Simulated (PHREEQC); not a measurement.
PHREEQC input (ion-association model, wateq4f.dat):

```
SOLUTION 1
  temp 20
  units mol/kgw
  pH 7 charge
  N(5) 0.0078
  Cu(2) 0.0039
  S(6) 0.23
  Cl 0.03
  Na 0.03
END
```

Output:

```
Initial solution 1.

-----------------------------Solution composition------------------------------

	Elements           Molality       Moles

	Cl                3.000e-02   3.000e-02
	Cu(2)             3.900e-03   3.900e-03
	N(5)              7.800e-03   7.800e-03
	Na                3.000e-02   3.000e-02
	S(6)              2.300e-01   2.300e-01

----------------------------Description of solution----------------------------

                                       pH  =   0.687      Charge balance
                                       pe  =   4.000
                        Activity of water  =   0.990
                 Ionic strength (mol/kgw)  =   3.319e-01
                       Mass of water (kg)  =   1.000e+00
                 Total alkalinity (eq/kg)  =  -4.600e-01
                       Temperature (°C)  =  20.00
                  Electrical balance (eq)  =  -1.330e-12
 Percent error, 100*(Cat-|An|)/(Cat+|An|)  =  -0.00
                               Iterations  =   9
                                  Total H  = 1.114724e+02
                                  Total O  = 5.644962e+01

----------------------------Distribution of species----------------------------

                                               Log       Log       Log    mole V
   Species          Molality    Activity  Molality  Activity     Gamma  cm³/mol

   H+              2.634e-01   2.054e-01    -0.579    -0.687    -0.108      0.00
   OH-             4.902e-14   3.273e-14   -13.310   -13.485    -0.175     (0)
   H2O             5.551e+01   9.904e-01     1.744    -0.004     0.000     18.05
Cl            3.000e-02
   Cl-             2.995e-02   2.023e-02    -1.524    -1.694    -0.170     (0)
   CuCl+           4.878e-05   3.328e-05    -4.312    -4.478    -0.166     (0)
   CuCl2           3.170e-07   3.422e-07    -6.499    -6.466     0.033     (0)
   CuCl3-          3.289e-11   2.244e-11   -10.483   -10.649    -0.166     (0)
   CuCl4-2         8.043e-15   2.022e-15   -14.095   -14.694    -0.600     (0)
Cu(2)         3.900e-03
   Cu+2            2.760e-03   7.841e-04    -2.559    -3.106    -0.546     (0)
   CuSO4           1.091e-03   1.178e-03    -2.962    -2.929     0.033     (0)
   CuCl+           4.878e-05   3.328e-05    -4.312    -4.478    -0.166     (0)
   CuCl2           3.170e-07   3.422e-07    -6.499    -6.466     0.033     (0)
   CuOH+           5.540e-11   3.780e-11   -10.256   -10.422    -0.166     (0)
   CuCl3-          3.289e-11   2.244e-11   -10.483   -10.649    -0.166     (0)
   CuCl4-2         8.043e-15   2.022e-15   -14.095   -14.694    -0.600     (0)
   Cu2(OH)2+2      1.303e-15   3.774e-16   -14.885   -15.423    -0.538     (0)
   Cu(OH)2         3.528e-16   3.808e-16   -15.453   -15.419     0.033     (0)
   Cu(OH)3-        1.508e-28   1.106e-28   -27.822   -27.956    -0.135     (0)
   Cu(OH)4-2       3.673e-40   1.064e-40   -39.435   -39.973    -0.538     (0)
H(0)          5.824e-13
   H2              2.912e-13   3.143e-13   -12.536   -12.503     0.033     (0)
N(5)          7.800e-03
   NO3-            7.800e-03   5.082e-03    -2.108    -2.294    -0.186     (0)
Na            3.000e-02
   Na+             2.892e-02   2.090e-02    -1.539    -1.680    -0.141     (0)
   NaSO4-          1.077e-03   7.728e-04    -2.968    -3.112    -0.144     (0)
O(0)          0.000e+00
   O2              0.000e+00   0.000e+00   -69.057   -69.024     0.033     (0)
S(6)          2.300e-01
   HSO4-           1.966e-01   1.368e-01    -0.706    -0.864    -0.158     (0)
   SO4-2           3.124e-02   7.620e-03    -1.505    -2.118    -0.613     (0)
   CuSO4           1.091e-03   1.178e-03    -2.962    -2.929     0.033     (0)
   NaSO4-          1.077e-03   7.728e-04    -2.968    -3.112    -0.144     (0)

------------------------------Saturation indices-------------------------------

  Phase               SI** log IAP   log K(293 K,   1 atm)

  Antlerite       -16.99     -8.70    8.29  Cu3(OH)4SO4
  Atacamite       -13.43     -5.86    7.57  Cu2(OH)3Cl
  Brochantite     -25.78    -10.44   15.34  Cu4(OH)6SO4
  Chalcanthite     -2.59     -5.24   -2.66  CuSO4:5H2O
  Cu(OH)2         -10.57     -1.74    8.83  Cu(OH)2
  Cu2(OH)3NO3     -15.91     -6.46    9.46  Cu2(OH)3NO3
  CuOCuSO4        -18.93     -6.96   11.97  CuO:CuSO4
  CuSO4            -8.46     -5.22    3.24  CuSO4
  H2(g)            -9.37    -12.50   -3.13  H2
  H2O(g)           -1.65     -0.00    1.64  H2O
  Halite           -4.94     -3.37    1.57  NaCl
  Langite         -27.73    -10.45   17.29  Cu4(OH)6SO4:H2O
  Melanothallite  -10.38     -6.49    3.88  CuCl2
  Mirabilite       -4.17     -5.52   -1.35  Na2SO4:10H2O
  O2(g)           -66.17    -69.02   -2.85  O2
  Tenorite         -9.55     -1.74    7.81  CuO
  Thenardite       -5.31     -5.48   -0.17  Na2SO4

**For a gas, SI = log10(fugacity). Fugacity = pressure * phi / 1 atm.
  For ideal gases, phi = 1.
```

This is a speciation only: nothing precipitates in the calculation. Rows of some solids may be left out of the saturation table. The pe isn't typed and stays at its default of 4, so the indices of metals, sulfur and redox gases mean little.
